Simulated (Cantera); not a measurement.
A freely propagating, adiabatic, planar premixed flame of C2H6 : O2 : N2 = 1 : 5.07 : 19.1 (molar parts), unburnt at 375 K and 10.0 bar; mixture-averaged transport, grid criteria slope 0.08 and curve 0.16, no radiation.

Computed with Cantera and GRI-Mech 3.0 (53 species, 325 reactions). Burning velocities carry a grid error of a few per cent, more on coarse grids.

Problem. How do the results move with these cheaper or finer settings: unity-Lewis-number transport; multicomponent transport; multicomponent+Soret transport; grid criteria slope 0.5, curve 1; grid criteria slope 0.25, curve 0.5; grid criteria slope 0.03, curve 0.06?

Solution. 
```json
[
 {"setting": "as above", "laminar burning velocity": "14.7 cm/s", "thermal thickness": "0.101 mm", "peak x(CH2O)": "0.000765", "peak x(CO)": "0.0225", "grid points": "144"},
 {"setting": "unity-Lewis-number transport", "laminar burning velocity": "14.1 cm/s", "thermal thickness": "0.102 mm", "peak x(CH2O)": "0.000574", "peak x(CO)": "0.0200", "grid points": "143"},
 {"setting": "multicomponent transport", "laminar burning velocity": "15.0 cm/s", "thermal thickness": "0.101 mm", "peak x(CH2O)": "0.000776", "peak x(CO)": "0.0227", "grid points": "144"},
 {"setting": "multicomponent+Soret transport", "laminar burning velocity": "14.9 cm/s", "thermal thickness": "0.101 mm", "peak x(CH2O)": "0.000775", "peak x(CO)": "0.0227", "grid points": "144"},
 {"setting": "grid criteria slope 0.5, curve 1", "laminar burning velocity": "16.5 cm/s", "thermal thickness": "0.109 mm", "peak x(CH2O)": "0.000752", "peak x(CO)": "0.0229", "grid points": "32"},
 {"setting": "grid criteria slope 0.25, curve 0.5", "laminar burning velocity": "15.6 cm/s", "thermal thickness": "0.103 mm", "peak x(CH2O)": "0.000765", "peak x(CO)": "0.0228", "grid points": "53"},
 {"setting": "grid criteria slope 0.03, curve 0.06", "laminar burning velocity": "14.3 cm/s", "thermal thickness": "0.100 mm", "peak x(CH2O)": "0.000760", "peak x(CO)": "0.0223", "grid points": "327"}
]
```
The base run took very roughly 17 core-seconds.
Unity Lewis numbers drop preferential diffusion, which matters most where H2 and H carry the flame; Soret adds thermal diffusion.
